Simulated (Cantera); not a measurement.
Predominance diagram of Al at 1800 K against the partial pressures of O₂ and N₂ (log10, bar). Standard-state values (1 bar) from the NASA 1993 polynomials, evaluated with Cantera. Candidates: Al(l), AlN(s), Al₂O₃(s). Only these pure phases compete in this equilibrium. 

```
log p(N₂) \ log p(O₂)
        columns: -17, -15.8, -14.6, -13.4, -12.2, -11, -9.8, -8.6, -7.4, -6.2, -5, -3.8, -2.6, -1.4, -0.2, 1
      1  A B B B B B B B B B B B B B B B
   -0.2  A B B B B B B B B B B B B B B B
   -1.3  B B B B B B B B B B B B B B B B
   -2.5  B B B B B B B B B B B B B B B B
   -3.7  B B B B B B B B B B B B B B B B
   -4.8  B B B B B B B B B B B B B B B B
     -6  B B B B B B B B B B B B B B B B
   -7.2  B B B B B B B B B B B B B B B B
   -8.3  B B B B B B B B B B B B B B B B
   -9.5  B B B B B B B B B B B B B B B B
  -10.7  B B B B B B B B B B B B B B B B
  -11.8  B B B B B B B B B B B B B B B B
    -13  B B B B B B B B B B B B B B B B
```

A: AlN(s); B: Al₂O₃(s).
